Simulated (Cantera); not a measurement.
Charge: 1 mol CuO, a varied amount of CH4, 0.3 mol N2, 3.4 mol CO, at 1777 °C and 133 Pa.

These are equilibrium values from Cantera (NASA tables, ideal gas, pure condensed phases), not measurements of a reactor. Candidate condensed phases: C, C6H6, C7H8, C8H18, Cu, CuO, Cu(OH)2, Cu2O, H2O; 139 gas species. Kinetics and transport are ignored.

**Question.** At 4.7 mol CH4, list the 6 most abundant gas species with their mole fractions, and the condensed phases.

**Answer.** H2 0.582, CO 0.284, Cu 0.0646, H 0.0474, N2 0.0184, HCN 0.00185. Condensed: C(graphite).
